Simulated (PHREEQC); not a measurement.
PHREEQC input (ion-association model, phreeqc.dat):

```
SOLUTION 1
  temp 25
  units mol/kgw
  pH 7 charge
  N(5) 0.1866
  Cu(2) 0.093
  B 0.002
END
```

Output (species under 1e-08 mol/kgw left out):

```
Initial solution 1.

-----------------------------Solution composition------------------------------

	Elements           Molality       Moles

	B                 2.000e-03   2.000e-03
	Cu(2)             9.300e-02   9.300e-02
	N(5)              1.866e-01   1.866e-01

----------------------------Description of solution----------------------------

                                       pH  =   3.326      Charge balance
                                       pe  =   4.000
    Specific Conductance (µS/cm,  25°C)  = 16276
                        Density (g/cm³)  =   1.01128
                               Volume (L)  =   1.00625
                        Activity of water  =   0.995
                 Ionic strength (mol/kgw)  =   2.796e-01
                       Mass of water (kg)  =   1.000e+00
                 Total alkalinity (eq/kg)  =  -6.000e-04
                       Temperature (°C)  =  25.00
                  Electrical balance (eq)  =   9.354e-10
 Percent error, 100*(Cat-|An|)/(Cat+|An|)  =   0.00
                               Iterations  =   8
                                  Total H  = 1.110190e+02
                                  Total O  = 5.607202e+01

----------------------------Distribution of species----------------------------

                                               Log       Log       Log    mole V
   Species          Molality    Activity  Molality  Activity     Gamma  cm³/mol

   H+              6.019e-04   4.724e-04    -3.221    -3.326    -0.105      0.00
   H2O             5.551e+01   9.952e-01     1.744    -0.002     0.000     18.07
B             2.000e-03
   H3BO3           2.000e-03   2.133e-03    -2.699    -2.671     0.028     39.23
Cu(2)         9.300e-02
   Cu+2            9.300e-02   2.756e-02    -1.032    -1.560    -0.528    -25.65
   CuOH+           8.375e-07   5.806e-07    -6.077    -6.236    -0.159     (0)
   Cu2(OH)2+2      5.050e-07   1.475e-07    -6.297    -6.831    -0.535     (0)
N(5)          1.866e-01
   NO3-            1.866e-01   1.241e-01    -0.729    -0.906    -0.177     29.98

------------------------------Saturation indices-------------------------------

  Phase               SI** log IAP   log K(298 K,   1 atm)

  H2(g)           -14.70    -17.80   -3.10  H2
  H2O(g)           -1.50     -0.00    1.50  H2O
  O2(g)           -53.89    -56.78   -2.89  O2

**For a gas, SI = log10(fugacity). Fugacity = pressure * phi / 1 atm.
  For ideal gases, phi = 1.
```

This is a speciation only: nothing precipitates in the calculation. Rows of some solids may be left out of the saturation table. The pe isn't typed and stays at its default of 4, so the indices of metals, sulfur and redox gases mean little.
